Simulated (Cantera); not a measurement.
Feed: 1 mol CH3SiH3, 2.4 mol CH4, 1.2 mol H2.

Equilibrium computed with Cantera from the NASA thermochemical tables; the gas is ideal and each condensed phase is pure. Candidate condensed phases: C, C6H6, C7H8, C8H18, Si, SiC; 87 gas species. The feed counts by its element totals alone. The numbers say what is thermodynamically allowed, not how fast it happens.

Problem. What condenses at these points (T in K, P in Pa): (2598, 240); (2448, 18000); (2448, 18000); (1398, 240); (1398, 42000)?

Solution. 
```json
[
 {"T (K)": "2598", "P in Pa": "240", "condensed phases": "C", "Si condensed (%)": "0.0"},
 {"T (K)": "2448", "P in Pa": "18000", "condensed phases": "C + SiC", "Si condensed (%)": "94.3"},
 {"T (K)": "2448", "P in Pa": "18000", "condensed phases": "C + SiC", "Si condensed (%)": "94.3"},
 {"T (K)": "1398", "P in Pa": "240", "condensed phases": "C + SiC", "Si condensed (%)": "100.0"},
 {"T (K)": "1398", "P in Pa": "42000", "condensed phases": "C + SiC", "Si condensed (%)": "100.0"}
]
```
